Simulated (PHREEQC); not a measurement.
Part of a PHREEQC output (ion-association model, phreeqc.dat) (species under 1e-09 mol/kgw left out):

```
Initial solution 1.

-----------------------------Solution composition------------------------------

	Elements           Molality       Moles

	Al                1.700e-03   1.700e-03
	N(5)              5.100e-03   5.100e-03
	S(6)              1.700e-01   1.700e-01

----------------------------Description of solution----------------------------

                                       pH  =   0.807      Charge balance
                                       pe  =   4.000
    Specific Conductance (µS/cm,  25°C)  = 61963
                        Density (g/cm³)  =   1.00762
                               Volume (L)  =   1.00934
                        Activity of water  =   0.994
                 Ionic strength (mol/kgw)  =   2.247e-01
                       Mass of water (kg)  =   1.000e+00
                 Total alkalinity (eq/kg)  =  -3.400e-01
                       Temperature (°C)  =  25.00
                  Electrical balance (eq)  =   1.171e-12
 Percent error, 100*(Cat-|An|)/(Cat+|An|)  =   0.00
                               Iterations  =  13
                                  Total H  = 1.113524e+02
                                  Total O  = 5.620152e+01

----------------------------Distribution of species----------------------------

                                               Log       Log       Log    mole V
   Species          Molality    Activity  Molality  Activity     Gamma  cm³/mol

   H+              1.967e-01   1.560e-01    -0.706    -0.807    -0.101      0.00
   H2O             5.551e+01   9.937e-01     1.744    -0.003     0.000     18.07
Al            1.700e-03
   AlSO4+          1.121e-03   8.081e-04    -2.950    -3.093    -0.142     (0)
   Al+3            2.935e-04   3.644e-05    -3.532    -4.438    -0.906    -40.77
   Al(SO4)2-       2.486e-04   1.792e-04    -3.605    -3.747    -0.142     (0)
   AlHSO4+2        3.688e-05   1.118e-05    -4.433    -4.952    -0.519     (0)
   AlOH+2          7.731e-09   2.306e-09    -8.112    -8.637    -0.525    -26.90
N(5)          5.100e-03
   NO3-            5.100e-03   3.490e-03    -2.292    -2.457    -0.165     29.93
S(6)          1.700e-01
   HSO4-           1.433e-01   1.063e-01    -0.844    -0.973    -0.130     40.67
   SO4-2           2.503e-02   7.012e-03    -1.601    -2.154    -0.553     16.18
   AlSO4+          1.121e-03   8.081e-04    -2.950    -3.093    -0.142     (0)
   Al(SO4)2-       2.486e-04   1.792e-04    -3.605    -3.747    -0.142     (0)
   AlHSO4+2        3.688e-05   1.118e-05    -4.433    -4.952    -0.519     (0)

------------------------------Saturation indices-------------------------------

  Phase               SI** log IAP   log K(298 K,   1 atm)

  Al(OH)3(a)      -12.83     -2.03   10.80  Al(OH)3
  Gibbsite        -10.14     -2.03    8.11  Al(OH)3
  H2(g)            -9.66    -12.76   -3.10  H2
  H2O(g)           -1.51     -0.00    1.50  H2O
  O2(g)           -63.97    -66.86   -2.89  O2

**For a gas, SI = log10(fugacity). Fugacity = pressure * phi / 1 atm.
  For ideal gases, phi = 1.
```

Q: What share of the S does its main species hold, and what mean charge does dissolved S carry?

A: HSO4- holds 84 % of the S; over all its species the charge per S is -1.13.

Precipitation was switched off in this run. Rows of some solids may be left out of the saturation table. The pe isn't typed and stays at its default of 4, so the indices of metals, sulfur and redox gases mean little.
